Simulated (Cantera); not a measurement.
Standard-state values (1 bar) from the NASA 1993 polynomials, evaluated with Cantera. Values are per mole of reaction as written; species without (g) are pure solids or liquids, kept so even where they would boil at 1 bar.

Question: Between 300 and 1023 K, where is each reaction favourable under standard conditions?
- Cr + CrN ⇌ Cr₂N

Answer: 
- Cr + CrN ⇌ Cr₂N: ΔG° is -9 kJ at 300 K and -12 kJ at 1023 K; it stays negative (K > 1). ΔH° is -7 kJ and ΔS° 5 J/K at 1023 K.
